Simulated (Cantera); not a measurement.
An isothermal, constant-pressure homogeneous reactor starts with CH4 : CO2 : N2 = 1 : 1.2 : 0.11 (molar parts), at 1650 K and 510000 Pa.

Computed with Cantera and GRI-Mech 3.0 (53 species, 325 reactions).

x: mole fraction; the columns are a selection and need not sum to one.

```tsv
t (s)	x CH4	x CO2	x H	x O2	x H2O2	x HO2	x HCO
1.00e-5	0.433	0.519	2.38e-7	<1e-12	<1e-12	<1e-12	1.25e-11
2.46e-5	0.432	0.519	2.90e-7	<1e-12	<1e-12	<1e-12	1.29e-10
6.06e-5	0.431	0.519	3.71e-7	<1e-12	<1e-12	<1e-12	6.16e-10
0.000149	0.427	0.519	6.18e-7	<1e-12	<1e-12	<1e-12	2.21e-9
0.000367	0.417	0.517	1.42e-6	<1e-12	<1e-12	<1e-12	5.06e-9
0.000904	0.390	0.507	___	<1e-12	<1e-12	<1e-12	___
0.00223	0.336	0.480	6.38e-6	2.77e-12	<1e-12	<1e-12	4.59e-9
0.00548	0.257	0.423	9.87e-6	7.85e-12	<1e-12	<1e-12	4.70e-9
0.0135	___	___	___	1.35e-11	<1e-12	<1e-12	___
0.0332	0.0791	0.184	1.48e-5	1.48e-11	1.07e-12	<1e-12	1.67e-8
0.0817	0.0423	0.113	1.78e-5	1.03e-11	1.35e-12	<1e-12	2.56e-8
0.201	0.0384	0.0856	1.98e-5	5.56e-12	<1e-12	<1e-12	3.31e-8
0.495	0.0365	0.0607	2.16e-5	2.76e-12	<1e-12	<1e-12	4.16e-8
1.22	0.0310	0.0400	2.33e-5	1.35e-12	<1e-12	<1e-12	4.98e-8
3.00	0.0221	0.0260	2.47e-5	<1e-12	<1e-12	<1e-12	5.60e-8
```

Problem. Some entries are withheld; supply them.

Solution. 
- 0.000904, x H: 3.38e-6
- 0.000904, x HCO: 5.85e-9
- 0.0135, x CH4: 0.163
- 0.0135, x CO2: 0.319
- 0.0135, x H: 1.28e-5
- 0.0135, x HCO: 8.54e-9
